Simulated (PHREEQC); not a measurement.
## Geothermal or formation water (model solution)

A made-up water analysis in mmol/kgw, 75 °C, pH 8.05:

```tsv
constituent	mmol/kgw
Na	449
K	0.0138
Ca	0.871
Mg	17.3
Cl	379
S(6)	48.7
Alkalinity (meq/kgw)	6.72
Br	0.474
```

Valence states are taken as typed.

All values are PHREEQC results (Pitzer model, pitzer.dat), not measurements.

Give the saturation index SI = log(IAP/K) of Glauberite (Na2Ca(SO4)2), Mirabilite (Na2SO4:10H2O), Epsomite (MgSO4:7H2O), Thenardite (Na2SO4), Halite (NaCl), Kieserite (MgSO4:H2O), before anything precipitates. Which could form?

Glauberite -3.41; Mirabilite -3.55; Epsomite -3.29; Thenardite -2.79; Halite -2.76; Kieserite -3.46. All of them are undersaturated. (pH 8.05.)

At this temperature some constants are extrapolated from 25 °C, and those without enthalpy data are left unchanged.

A positive SI says that a solid can form, not how fast.
